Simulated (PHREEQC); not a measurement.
Part of a PHREEQC output (ion-association model, wateq4f.dat) (species under 1e-09 mol/kgw left out):

```
Initial solution 1.

-----------------------------Solution composition------------------------------

	Elements           Molality       Moles

	C(4)              6.600e-05   6.600e-05
	Cl                1.200e-02   1.200e-02
	Mn(2)             6.000e-03   6.000e-03
	N(-3)             3.300e-03   3.300e-03
	Na                6.600e-05   6.600e-05
	S(-2)             3.300e-03   3.300e-03

----------------------------Description of solution----------------------------

                                       pH  =   8.038      Charge balance
                                       pe  =   4.000
                        Activity of water  =   1.000
                 Ionic strength (mol/kgw)  =   2.074e-02
                       Mass of water (kg)  =   1.000e+00
                 Total alkalinity (eq/kg)  =   3.366e-03
                       Total CO2 (mol/kg)  =   6.600e-05
                       Temperature (°C)  =  25.00
                  Electrical balance (eq)  =   2.780e-12
 Percent error, 100*(Cat-|An|)/(Cat+|An|)  =   0.00
                               Iterations  =   7
                                  Total H  = 1.110290e+02
                                  Total O  = 5.550643e+01

----------------------------Distribution of species----------------------------

                                               Log       Log       Log    mole V
   Species          Molality    Activity  Molality  Activity     Gamma  cm³/mol

   OH-             1.263e-06   1.093e-06    -5.898    -5.961    -0.063     (0)
   H+              1.031e-08   9.156e-09    -7.987    -8.038    -0.052      0.00
   H2O             5.551e+01   9.996e-01     1.744    -0.000     0.000     18.07
C(4)          6.600e-05
   MnCO3           3.142e-05   3.157e-05    -4.503    -4.501     0.002     (0)
   HCO3-           2.599e-05   2.271e-05    -4.585    -4.644    -0.059     (0)
   MnHCO3+         7.929e-06   6.915e-06    -5.101    -5.160    -0.059     (0)
   CO2             4.656e-07   4.678e-07    -6.332    -6.330     0.002     (0)
   CO3-2           1.994e-07   1.163e-07    -6.700    -6.934    -0.234     (0)
Cl            1.200e-02
   Cl-             1.184e-02   1.024e-02    -1.927    -1.990    -0.063     (0)
   MnCl+           1.635e-04   1.426e-04    -3.787    -3.846    -0.059     (0)
   MnCl2           6.345e-07   6.375e-07    -6.198    -6.196     0.002     (0)
   MnCl3-          2.062e-09   1.799e-09    -8.686    -8.745    -0.059     (0)
Mn(2)         6.000e-03
   Mn+2            5.786e-03   3.416e-03    -2.238    -2.466    -0.229     (0)
   MnCl+           1.635e-04   1.426e-04    -3.787    -3.846    -0.059     (0)
   MnCO3           3.142e-05   3.157e-05    -4.503    -4.501     0.002     (0)
   MnOH+           1.099e-05   9.585e-06    -4.959    -5.018    -0.059     (0)
   MnHCO3+         7.929e-06   6.915e-06    -5.101    -5.160    -0.059     (0)
   MnCl2           6.345e-07   6.375e-07    -6.198    -6.196     0.002     (0)
   MnCl3-          2.062e-09   1.799e-09    -8.686    -8.745    -0.059     (0)
N(-3)         3.300e-03
   NH4+            3.131e-03   2.720e-03    -2.504    -2.565    -0.061     (0)
   NH3             1.693e-04   1.693e-04    -3.771    -3.771     0.000     (0)
Na            6.600e-05
   Na+             6.600e-05   5.746e-05    -4.180    -4.241    -0.060     (0)
S(-2)         3.300e-03
   HS-             3.087e-03   2.670e-03    -2.510    -2.573    -0.063     (0)
   H2S             2.128e-04   2.138e-04    -3.672    -3.670     0.002     (0)
   S-2             6.087e-08   3.522e-08    -7.216    -7.453    -0.238     (0)

------------------------------Saturation indices-------------------------------

  Phase               SI** log IAP   log K(298 K,   1 atm)

  Birnessite       -5.91     37.69   43.60  MnO2
  CO2(g)           -4.86     -6.33   -1.47  CO2
  H2(g)           -24.08    -27.23   -3.15  H2
  H2O(g)           -1.51     -0.00    1.51  H2O
  H2S(g)           -2.67     -3.67   -1.00  H2S
  Halite           -7.81     -6.23    1.58  NaCl
  Hausmannite       3.88     64.91   61.03  Mn3O4
  Manganite         0.31     25.65   25.34  MnOOH
  MnCl2:4H2O       -9.16     -6.45    2.71  MnCl2:4H2O
  MnS(Green)       -0.80      3.00    3.80  MnS
  Nahcolite        -8.34     -8.88   -0.55  NaHCO3
  Natron          -14.11    -15.42   -1.31  Na2CO3:10H2O
  NH3(g)           -5.54     -3.77    1.77  NH3
  Nsutite          -4.88     37.69   42.56  MnO2
  O2(g)           -35.03    -37.93   -2.89  O2
  Pyrochroite      -1.59     13.61   15.20  Mn(OH)2
  Pyrolusite       -3.69     37.69   41.38  MnO2
  Rhodochrosite     1.73     -9.40  -11.13  MnCO3
  Rhodochrosite(d)   0.99     -9.40  -10.39  MnCO3
  Sulfur           15.57      0.55  -15.03  S
  Thermonatrite   -15.54    -15.42    0.12  Na2CO3:H2O
  Trona           -23.51    -24.30   -0.80  NaHCO3:Na2CO3:2H2O

**For a gas, SI = log10(fugacity). Fugacity = pressure * phi / 1 atm.
  For ideal gases, phi = 1.
```

Question: What share of the N does its main species hold, and what mean charge does dissolved N carry?

Answer: NH4+ holds 95 % of the N; over all its species the charge per N is 0.95.

Precipitation was switched off in this run. Examples of supersaturated solids here: Rhodochrosite. Others may be too. The polysulfide entries of wateq4f.dat were taken out for this run. Rows of some solids may be left out of the saturation table. The pe isn't typed and stays at its default of 4, so the indices of metals, sulfur and redox gases mean little.
